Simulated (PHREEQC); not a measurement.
Part of a PHREEQC output (ion-association model, wateq4f.dat) (species under 1e-09 mol/kgw left out):

```
Initial solution 1.

-----------------------------Solution composition------------------------------

	Elements           Molality       Moles

	Cl                3.200e-02   3.200e-02
	Fe(2)             1.600e-02   1.600e-02
	Na                2.000e-04   2.000e-04
	S(-2)             2.900e-04   2.900e-04

----------------------------Description of solution----------------------------

                                       pH  =   5.576      Charge balance
                                       pe  =   4.000
                        Activity of water  =   0.999
                 Ionic strength (mol/kgw)  =   4.725e-02
                       Mass of water (kg)  =   1.000e+00
                 Total alkalinity (eq/kg)  =   2.000e-04
                       Temperature (°C)  =  25.00
                  Electrical balance (eq)  =   1.580e-14
 Percent error, 100*(Cat-|An|)/(Cat+|An|)  =   0.00
                               Iterations  =   7
                                  Total H  = 1.110128e+02
                                  Total O  = 5.550622e+01

----------------------------Distribution of species----------------------------

                                               Log       Log       Log    mole V
   Species          Molality    Activity  Molality  Activity     Gamma  cm³/mol

   H+              3.102e-06   2.656e-06    -5.508    -5.576    -0.067      0.00
   OH-             4.620e-09   3.766e-09    -8.335    -8.424    -0.089     (0)
   H2O             5.551e+01   9.992e-01     1.744    -0.000     0.000     18.07
Cl            3.200e-02
   Cl-             3.167e-02   2.586e-02    -1.499    -1.587    -0.088     (0)
   FeCl+           3.283e-04   2.720e-04    -3.484    -3.565    -0.082     (0)
Fe(2)         1.600e-02
   Fe+2            1.557e-02   7.619e-03    -1.808    -2.118    -0.310     (0)
   FeCl+           3.283e-04   2.720e-04    -3.484    -3.565    -0.082     (0)
   Fe(HS)2         9.858e-05   9.966e-05    -4.006    -4.002     0.005     (0)
   FeOH+           1.094e-06   9.064e-07    -5.961    -6.043    -0.082     (0)
   Fe(HS)3-        5.042e-08   4.157e-08    -7.297    -7.381    -0.084     (0)
Na            2.000e-04
   Na+             2.000e-04   1.653e-04    -3.699    -3.782    -0.083     (0)
S(-2)         2.900e-04
   Fe(HS)2         9.858e-05   9.966e-05    -4.006    -4.002     0.005     (0)
   H2S             8.800e-05   8.896e-05    -4.056    -4.051     0.005     (0)
   HS-             4.699e-06   3.831e-06    -5.328    -5.417    -0.089     (0)
   Fe(HS)3-        5.042e-08   4.157e-08    -7.297    -7.381    -0.084     (0)

------------------------------Saturation indices-------------------------------

  Phase               SI** log IAP   log K(298 K,   1 atm)

  FeS(ppt)          1.96     -1.96   -3.92  FeS
  H2(g)           -19.15    -22.30   -3.15  H2
  H2O(g)           -1.51     -0.00    1.51  H2O
  H2S(g)           -3.05     -4.05   -1.00  H2S
  Halite           -6.95     -5.37    1.58  NaCl
  Mackinawite       2.69     -1.96   -4.65  FeS
  O2(g)           -44.89    -47.78   -2.89  O2
  Pyrite           24.68      6.20  -18.48  FeS2
  Sulfur           10.27     -4.76  -15.03  S

**For a gas, SI = log10(fugacity). Fugacity = pressure * phi / 1 atm.
  For ideal gases, phi = 1.
```

Problem. What share of the Cl does its main species hold, and what mean charge does dissolved Cl carry?

Solution. Cl- holds 99 % of the Cl; over all its species the charge per Cl is -0.98.

Precipitation was switched off in this run. Examples of supersaturated solids here: Mackinawite, FeS(ppt). Others may be too. The polysulfide entries of wateq4f.dat were taken out for this run. Rows of some solids may be left out of the saturation table. The pe isn't typed and stays at its default of 4, so the indices of metals, sulfur and redox gases mean little.
